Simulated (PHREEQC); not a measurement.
PHREEQC input (ion-association model, phreeqc.dat):

```
SOLUTION 1
  temp 25
  units mol/kgw
  pH 7 charge
  F 0.22
  Na 0.11
END
```

Output (species under 1e-08 mol/kgw left out):

```
Initial solution 1.

-----------------------------Solution composition------------------------------

	Elements           Molality       Moles

	F                 2.200e-01   2.200e-01
	Na                1.100e-01   1.100e-01

----------------------------Description of solution----------------------------

                                       pH  =   3.040      Charge balance
                                       pe  =   4.000
    Specific Conductance (µS/cm,  25°C)  = 8489
                        Density (g/cm³)  =   1.00240
                               Volume (L)  =   1.00440
                        Activity of water  =   0.995
                 Ionic strength (mol/kgw)  =   1.082e-01
                       Mass of water (kg)  =   1.000e+00
                 Total alkalinity (eq/kg)  =  -1.100e-01
                       Temperature (°C)  =  25.00
                  Electrical balance (eq)  =   4.349e-16
 Percent error, 100*(Cat-|An|)/(Cat+|An|)  =   0.00
                               Iterations  =   8
                                  Total H  = 1.111224e+02
                                  Total O  = 5.550622e+01

----------------------------Distribution of species----------------------------

                                               Log       Log       Log    mole V
   Species          Molality    Activity  Molality  Activity     Gamma  cm³/mol

   H+              1.110e-03   9.124e-04    -2.955    -3.040    -0.085      0.00
   H2O             5.551e+01   9.949e-01     1.744    -0.002     0.000     18.07
F             2.200e-01
   HF              8.285e-02   8.494e-02    -1.082    -1.071     0.011     12.50
   F-              8.216e-02   6.207e-02    -1.085    -1.207    -0.122     -1.04
   HF2-            2.604e-02   2.023e-02    -1.584    -1.694    -0.110     22.34
   NaF             2.912e-03   2.986e-03    -2.536    -2.525     0.011      7.26
Na            1.100e-01
   Na+             1.071e-01   8.359e-02    -0.970    -1.078    -0.108     -1.08
   NaF             2.912e-03   2.986e-03    -2.536    -2.525     0.011      7.26

------------------------------Saturation indices-------------------------------

  Phase               SI** log IAP   log K(298 K,   1 atm)

  H2(g)           -14.13    -17.23   -3.10  H2
  H2O(g)           -1.51     -0.00    1.50  H2O
  O2(g)           -55.03    -57.93   -2.89  O2

**For a gas, SI = log10(fugacity). Fugacity = pressure * phi / 1 atm.
  For ideal gases, phi = 1.
```

Precipitation was switched off in this run. Rows of some solids may be left out of the saturation table. The pe isn't typed and stays at its default of 4, so the indices of metals, sulfur and redox gases mean little. The printed conductance leaves out ions that have no diffusion coefficient in the database.
